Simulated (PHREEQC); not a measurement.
A solution holds 0.0089 mol HF, 0.0017 mol NH4F, 0.075 mol H2SO4 and 0.012 mol H2SiF6 per kg of water, at 20 °C. Closed to the air; pH follows from the charge balance.

The numbers come from PHREEQC with the ion-association model, phreeqc.dat.

Q: Give the saturation index SI = log(IAP/K) of Quartz (SiO2), SiO2(a) (SiO2), Chalcedony (SiO2), before anything precipitates. Which could form?

A: Quartz -0.25; SiO2(a) -1.55; Chalcedony -0.69. All of them are undersaturated. (pH 1.03.)

SiF6-2 is the database's only silicon fluoride.
